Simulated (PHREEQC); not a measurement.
Consider water at 25 °C with 0.27 mol/kgw CdSO4, 0.046 mol/kgw KCl and 0.0015 mol/kgw MnSO4. Closed to the air; pH follows from the charge balance.

Model: ion-association model, phreeqc.dat, run in PHREEQC.

Problem. Give the saturation index SI = log(IAP/K) of Cd(OH)2 (Cd(OH)2), Sylvite (KCl), before anything precipitates. Which could form?

Solution. Cd(OH)2 -3.94; Sylvite -4.51. All of them are undersaturated. (pH 5.65.)
